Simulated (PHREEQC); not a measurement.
PHREEQC input (ion-association model, phreeqc.dat):

```
SOLUTION 1
  temp 25
  units mmol/kgw
  pH 7 charge
  S(6) 0.68
  Cu(2) 0.84
  Cl 0.32
END
```

Output (species under 1e-10 mol/kgw left out):

```
Initial solution 1.

-----------------------------Solution composition------------------------------

	Elements           Molality       Moles

	Cl                3.200e-04   3.200e-04
	Cu(2)             8.400e-04   8.400e-04
	S(6)              6.800e-04   6.800e-04

----------------------------Description of solution----------------------------

                                       pH  =   5.353      Charge balance
                                       pe  =   4.000
    Specific Conductance (µS/cm,  25°C)  = 195
                        Density (g/cm³)  =   0.99718
                               Volume (L)  =   1.00296
                        Activity of water  =   1.000
                 Ionic strength (mol/kgw)  =   2.950e-03
                       Mass of water (kg)  =   1.000e+00
                 Total alkalinity (eq/kg)  =   8.604e-16
                       Temperature (°C)  =  25.00
                  Electrical balance (eq)  =   1.318e-15
 Percent error, 100*(Cat-|An|)/(Cat+|An|)  =   0.00
                               Iterations  =  10
                                  Total H  = 1.110124e+02
                                  Total O  = 5.550894e+01

----------------------------Distribution of species----------------------------

                                               Log       Log       Log    mole V
   Species          Molality    Activity  Molality  Activity     Gamma  cm³/mol

   H+              4.686e-06   4.435e-06    -5.329    -5.353    -0.024      0.00
   OH-             2.423e-09   2.282e-09    -8.616    -8.642    -0.026     -4.08
   H2O             5.551e+01   1.000e+00     1.744    -0.000     0.000     18.07
Cl            3.200e-04
   Cl-             3.195e-04   3.009e-04    -3.496    -3.522    -0.026     18.10
   CuCl+           5.283e-07   4.978e-07    -6.277    -6.303    -0.026      0.65
Cu(2)         8.400e-04
   Cu+2            7.739e-04   6.146e-04    -3.111    -3.211    -0.100    -26.54
   CuSO4           6.134e-05   6.138e-05    -4.212    -4.212     0.000     13.09
   CuOH+           1.471e-06   1.386e-06    -5.832    -5.858    -0.026     (0)
   Cu2(OH)2+2      1.066e-06   8.402e-07    -5.972    -6.076    -0.103     (0)
   Cu(OH)2         6.523e-07   6.528e-07    -6.186    -6.185     0.000     (0)
   CuCl+           5.283e-07   4.978e-07    -6.277    -6.303    -0.026      0.65
S(6)          6.800e-04
   SO4-2           6.184e-04   4.892e-04    -3.209    -3.311    -0.102     14.60
   CuSO4           6.134e-05   6.138e-05    -4.212    -4.212     0.000     13.09
   HSO4-           2.238e-07   2.109e-07    -6.650    -6.676    -0.026     40.30

------------------------------Saturation indices-------------------------------

  Phase               SI** log IAP   log K(298 K,   1 atm)

  H2(g)           -18.76    -21.86   -3.10  H2
  H2O(g)           -1.50     -0.00    1.50  H2O
  O2(g)           -45.78    -48.67   -2.89  O2

**For a gas, SI = log10(fugacity). Fugacity = pressure * phi / 1 atm.
  For ideal gases, phi = 1.
```

This is a speciation only: nothing precipitates in the calculation. Rows of some solids may be left out of the saturation table. The pe isn't typed and stays at its default of 4, so the indices of metals, sulfur and redox gases mean little.
